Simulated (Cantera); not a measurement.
Equilibrium for carbothermic reduction: SiO₂ + C + N₂ + CH₄

Charge: 1 mol SiO₂, 3.9 mol C, 0.83 mol N₂, 0.77 mol CH₄, equilibrated at 1330 Pa.

Method: chemical equilibrium by Gibbs-energy minimisation in Cantera with the NASA 1993 tables (ideal gas, pure condensed phases). Candidate condensed phases: C, C₆H₆, C₇H₈, C₈H₁₈, H₂O, Si, SiC, SiO₂, Si₂N₂O, Si₃N₄; 151 gas species. The tables' values for SiN are old estimates; treat these amounts as uncertain. Gases not in the tables: Si₂H₆ and higher silanes. Equilibrium is a limit: real reactors are often held back by kinetics, nucleation or transport.

At 1525 K the condensed part is C(graphite) + Si₂N₂O(s). From 1600 K to 2425 K the condensed part is C(graphite) + SiC(s). The main Si-bearing gas is SiO at 1525 K and Si at 2425 K. The share of Si in condensed phases is highest at 1525 K (99.7 %) and lowest at 2425 K (67.5 %).

| T (K) | x H₂ | x CO | x N₂ | x H | x Si | x HCN | x SiO | x SiC₂ | n C(graphite) | n Si₂N₂O(s) | n SiC(s) |
|---|---|---|---|---|---|---|---|---|---|---|---|
| 1525 | 0.456 | 0.444 | 0.0981 | 0.000138 | 1.07e-8 | 0.000266 | 0.000913 | 2.32e-11 | 3.17 | 0.498 | 0 |
| 1600 | 0.352 | 0.456 | 0.190 | 0.000279 | 7.69e-8 | 0.000529 | 0.00132 | 2.99e-10 | 1.68 | 0 | 0.994 |
| 1675 | 0.352 | 0.456 | 0.189 | 0.000596 | 4.38e-7 | 0.000823 | 0.00172 | 2.90e-9 | 1.68 | 0 | 0.992 |
| 1750 | 0.351 | 0.455 | 0.189 | 0.00119 | 2.14e-6 | 0.00123 | 0.00218 | 2.31e-8 | 1.68 | 0 | 0.990 |
| 1825 | 0.350 | 0.454 | 0.189 | 0.00226 | 9.20e-6 | 0.00178 | 0.00271 | 1.55e-7 | 1.69 | 0 | 0.988 |
| 1900 | 0.348 | 0.453 | 0.188 | 0.00406 | 3.51e-5 | 0.00249 | 0.00331 | 8.89e-7 | 1.69 | 0 | 0.985 |
| 1975 | 0.346 | 0.452 | 0.187 | 0.00697 | 0.000121 | 0.00340 | 0.00397 | 4.45e-6 | 1.69 | 0 | 0.982 |
| 2050 | 0.342 | 0.450 | 0.186 | 0.0115 | 0.000381 | 0.00451 | 0.00469 | 1.98e-5 | 1.69 | 0 | 0.977 |
| 2125 | 0.336 | 0.447 | 0.185 | 0.0182 | 0.00110 | 0.00584 | 0.00547 | 7.88e-5 | 1.69 | 0 | 0.970 |
| 2200 | 0.327 | 0.443 | 0.183 | 0.0279 | 0.00297 | 0.00737 | 0.00628 | 0.000285 | 1.70 | 0 | 0.955 |
| 2275 | 0.315 | 0.437 | 0.179 | 0.0413 | 0.00748 | 0.00906 | 0.00711 | 0.000946 | 1.71 | 0 | 0.924 |
| 2350 | 0.297 | 0.426 | 0.174 | 0.0588 | 0.0177 | 0.0108 | 0.00788 | 0.00290 | 1.75 | 0 | 0.850 |
| 2425 | 0.270 | 0.406 | 0.165 | 0.0805 | 0.0399 | 0.0123 | 0.00848 | 0.00827 | 1.85 | 0 | 0.675 |
x: gas mole fraction; n: condensed amount in mol.
